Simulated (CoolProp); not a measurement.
The fluid at 298.15 K and 0.011 MPa is throttled through a valve to 0.00326 MPa with no heat exchange. The same conditions are run with several fluids, on thermodynamics alone (safety and materials aside).

The numbers come from the reference Helmholtz-energy equation of state of each fluid (isohexane: Lemmon 2006; diethyl ether: Thol 2014; R123: Younglove 1994; ethane: Bücker 2006; R1123: Akasaka 2020) in CoolProp.

| fluid | temperature change (K) | final density (kg/m³) |
|---|---|---|
| isohexane | -0.3 | ___ |
| diethyl ether | -0.3 | ___ |
| R123 | -0.3 | 0.202 |
| ethane | -0.1 | ___ |
| R1123 | -0.1 | ___ |

Task: Fill in the missing entries.

Result: 
- isohexane, final density (kg/m³): 0.114
- diethyl ether, final density (kg/m³): 0.0977
- ethane, final density (kg/m³): 0.0396
- R1123, final density (kg/m³): 0.108
